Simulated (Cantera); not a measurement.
## Ignition delay

Mixture: 12.6 % C₂H₄, 23.7 % O₂, 63.7 % N₂, equivalence ratio 1.6, at 10.0 bar, adiabatic and at constant volume. Ignition delay is the time to a rise of 400 K.

Model: GRI-Mech 3.0 (53 species, 325 reactions), integrated in Cantera. GRI-Mech 3.0 was tuned for natural gas; its chemistry of ethylene as a main component is partial and can be far from experiment. Where the delays flatten at high temperature, the 400 K rule measures the pace of heat release, not the induction time.

| T0 (K) | delay (ms) |
|---|---|
| 1250 | 0.245 |
| 1325 | 0.0503 |
| 1400 | 0.0136 |
| 1475 | 0.00545 |
| 1550 | 0.00300 |
| 1625 | 0.00196 |
| 1700 | 0.00141 |
| 1775 | 0.00107 |
| 1850 | 0.000851 |
| 1925 | 0.000694 |

```json
{
  "apparent activation energy between 1775 and 1925 K": "82 kJ/mol"
}
```
